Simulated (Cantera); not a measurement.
A freely propagating, adiabatic, planar premixed flame of C2H6 : O2 : N2 = 1 : 2.92 : 11 (molar parts), unburnt at 448 K and 7500 Torr; mixture-averaged transport, grid criteria slope 0.08 and curve 0.16, no radiation.

Model: GRI-Mech 3.0 (53 species, 325 reactions), integrated in Cantera. Burning velocities carry a grid error of a few per cent, more on coarse grids.

Q: Predict: laminar burning velocity; thermal thickness; peak x(C2H); peak x(OH).

A: 
| Property | Value |
|---|---|
| laminar burning velocity | 41.9 cm/s |
| thermal thickness | 0.0545 mm |
| peak x(C2H) | 3.69e-6 |
| peak x(OH) | 0.00375 |
